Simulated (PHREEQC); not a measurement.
PHREEQC input (ion-association model, wateq4f.dat):

```
SOLUTION 1
  temp 40
  units mol/kgw
  pH 7 charge
  Cl 0.0029
  Cs 0.0029
END
```

Output (species under 1e-08 mol/kgw left out):

```
Initial solution 1.

-----------------------------Solution composition------------------------------

	Elements           Molality       Moles

	Cl                2.900e-03   2.900e-03
	Cs                2.900e-03   2.900e-03

----------------------------Description of solution----------------------------

                                       pH  =   6.770      Charge balance
                                       pe  =   4.000
                        Activity of water  =   1.000
                 Ionic strength (mol/kgw)  =   2.900e-03
                       Mass of water (kg)  =   1.000e+00
                 Total alkalinity (eq/kg)  =  -2.836e-17
                       Temperature (°C)  =  40.00
                  Electrical balance (eq)  =  -3.017e-15
 Percent error, 100*(Cat-|An|)/(Cat+|An|)  =  -0.00
                               Iterations  =   3
                                  Total H  = 1.110124e+02
                                  Total O  = 5.550622e+01

----------------------------Distribution of species----------------------------

                                               Log       Log       Log    mole V
   Species          Molality    Activity  Molality  Activity     Gamma  cm³/mol

   H+              1.794e-07   1.697e-07    -6.746    -6.770    -0.024      0.00
   OH-             1.794e-07   1.688e-07    -6.746    -6.773    -0.027     (0)
   H2O             5.551e+01   9.999e-01     1.744    -0.000     0.000     18.16
Cl            2.900e-03
   Cl-             2.900e-03   2.728e-03    -2.538    -2.564    -0.027     (0)
Cs            2.900e-03
   Cs+             2.900e-03   2.729e-03    -2.538    -2.564    -0.026     (0)

------------------------------Saturation indices-------------------------------

  Phase               SI** log IAP   log K(313 K,   1 atm)

  H2(g)           -21.54    -24.75   -3.21  H2
  H2O(g)           -1.14     -0.00    1.14  H2O
  O2(g)           -35.28    -38.27   -2.98  O2

**For a gas, SI = log10(fugacity). Fugacity = pressure * phi / 1 atm.
  For ideal gases, phi = 1.
```

This is a speciation only: nothing precipitates in the calculation. At this temperature some constants are extrapolated from 25 °C, and those without enthalpy data are left unchanged. Rows of some solids may be left out of the saturation table. The pe isn't typed and stays at its default of 4, so the indices of metals, sulfur and redox gases mean little. Solids whose constants lack an enthalpy keep their 25 °C log K in the table.
